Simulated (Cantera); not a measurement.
Input (Python, Cantera) and output of one run.

```python
import numpy as np
import cantera as ct

gas_names = """
    C CF CF2 CF3 CF4 CH CHF3 CH2 CH2F2 CH3 CH3F CH4 C2 C2F2 C2F4 C2H C2HF C2H2,acetylene C2H2,vinylidene
    C2H3,vinyl C2H4 C2H5 C2H6 C3 C3H3,propargyl C3H4,allene C3H4,propyne C3H4,cyclo- C3H5,allyl
    C3H6,propylene C3H6,cyclo- C3H7,n-propyl C3H7,i-propyl C3H8 C4 C4H2 C4H4,1,3-cyclo- C4H6,butadiene
    C4H6,2-butyne C4H6,cyclo- C4H8,1-butene C4H8,cis2-buten C4H8,tr2-butene C4H8,isobutene C4H8,cyclo-
    C4H9,n-butyl C4H9,i-butyl C4H9,s-butyl C4H9,t-butyl C4H10,isobutane C4H10,n-butane C5 C5H6,1,3cyclo-
    C5H8,cyclo- C5H10,1-pentene C5H10,cyclo- C5H11,pentyl C5H11,t-pentyl C5H12,n-pentane C5H12,i-pentane
    CH3C(CH3)2CH3 C6H2 C6H5,phenyl C6H6 C6H10,cyclo- C6H12,1-hexene C6H12,cyclo- C6H13,n-hexyl
    C7H7,benzyl C7H8 C7H14,1-heptene C7H15,n-heptyl C7H16,n-heptane C8H8,styrene C8H10,ethylbenz
    C8H16,1-octene C8H17,n-octyl C8H18,isooctane C8H18,n-octane C9H19,n-nonyl C10H8,naphthale
    C10H21,n-decyl C12H9,o-bipheny C12H10,bipheny F F2 H HF H2 H2F2 H3F3 H4F4 H5F5 H6F6 H7F7 Si SiC SiC2
    SiC4H12 SiF SiF2 SiF3 SiF4 SiH SiHF3 SiH2 SiH2F2 SiH3 SiH3F SiH4 Si2 Si2C Si3
""".split()
cond_names = """
    C(gr) C6H6(L) C7H8(L) C8H18(L),n-octa Si(cr) Si(L) SiC(b)
""".split()


def load(file, names, dense=False):
    # The tables refer to 1 bar. Condensed volumes are neglected.
    table = {s.name: s for s in ct.Species.list_from_file(file)}
    out = []
    for n in names:
        d = dict(table[n].input_data)
        d["thermo"] = dict(d["thermo"], **{"reference-pressure": 1e5})
        if dense:
            d["equation-of-state"] = {"model": "constant-volume", "density": "1e6 g/cm^3"}
        out.append(ct.Species.from_dict(d))
    return out


gas = ct.Solution(thermo="ideal-gas", species=load("nasa_gas.yaml", gas_names))
cond = {s.name: ct.Solution(thermo="fixed-stoichiometry", species=[s], name=s.name)
        for s in load("nasa_condensed.yaml", cond_names, dense=True)}
atoms = {
    'SiF4': {'Si': 1, 'F': 4},
    'CH4': {'C': 1, 'H': 4},
    'H2': {'H': 2},
}
top_T = {'C(gr)': 4500, 'SiC(b)': 3050}  # K; cautious upper limits of use, not melting points


def equilibrate(T, P, feed):
    n = {}
    for name, mol in feed.items():
        for a, k in atoms[name].items():
            n[a] = n.get(a, 0.0) + k * mol
    gas.TPX = T, P, n
    mass = sum(n.values()) * gas.mean_molecular_weight
    gas.equilibrate("TP")
    valid = [c for c in cond.values() if c.min_temp <= T <= top_T.get(c.name, c.max_temp)]
    mix = ct.Mixture([(gas, mass / gas.mean_molecular_weight)] + [(c, 0.0) for c in valid])
    mix.T, mix.P = T, P
    mix.equilibrate("TP", solver="vcs", rtol=1e-11, max_steps=5000)
    return mix


results = []
feed = {'SiF4': 1, 'CH4': 0.67, 'H2': 930}  # mol
T = 1748.15  # K
P = 133.322  # Pa
mix = equilibrate(T, P, feed)
results.append((T, P, feed, dict(zip(mix.species_names, mix.species_moles))))
print(gas.report(threshold=0.001))
for i in range(1, mix.n_phases):
    print(f"{mix.phase(i).name:16s} {mix.phase_moles(i):12.5e} mol")
```

Result:

```
       temperature   1748.2 K
          pressure   133.32 Pa
           density   1.9232e-05 kg/m^3
  mean mol. weight   2.0967 kg/kmol
   phase of matter   gas

                          1 kg             1 kmol
                     ---------------   ---------------
          enthalpy        2.1289e+07        4.4637e+07  J
   internal energy        1.4357e+07        3.0102e+07  J
           entropy        1.1424e+05        2.3952e+05  J/K
    Gibbs function       -1.7841e+08       -3.7408e+08  J
 heat capacity c_p             15852             33238  J/K
 heat capacity c_v             11887             24923  J/K

                      mass frac. Y      mole frac. X     chem. pot. / RT
                     ---------------   ---------------   ---------------
                 H         0.0029967         0.0062332           -12.845
                HF          0.035953         0.0037679           -55.192
                H2           0.95155           0.98963           -25.691
     [ +110 minor]         0.0095042        0.00036755

C(gr)             0.00000e+00 mol
Si(L)             0.00000e+00 mol
SiC(b)            6.59850e-01 mol
```

Cantera equilibrium calculation (NASA polynomials, part measured and part estimated; ideal gas, pure solids and liquids). The tables' values for SiF2, SiF, SiF3 are old estimates; treat these amounts as uncertain.
